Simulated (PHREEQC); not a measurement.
Model water analysis in mg/kgw, 15 °C, pH 3.15, pe 8.5:

| constituent | mg/kgw |
|---|---|
| Na | 1680 |
| K | 0.556 |
| Ca | 345 |
| Mg | 172 |
| Cl | 221 |
| S(6) as SO4 | 4590 |
| Sr | 33.8 |
| Zn | 7.1 |
| Mn(2) | 5.38 |
| B | 0.875 |
| Si as SiO2 | 7.09 |

Valence states are taken as typed.

All values are PHREEQC results (ion-association model, phreeqc.dat), not measurements.

This is a speciation only: nothing precipitates in the calculation.

**Question.** Order these Mn species by the share of Mn that they hold, largest first: MnSO4, MnCl+, Mn+2.

**Answer.** Mn+2 (60 %), MnSO4 (40 %), MnCl+ (0.56 %)

The pH is 3.15 and the ionic strength 0.130 mol/kgw. Saturation is exceeded, for instance for Celestite, Quartz (slow to form); the values hold only as long as no solid forms.
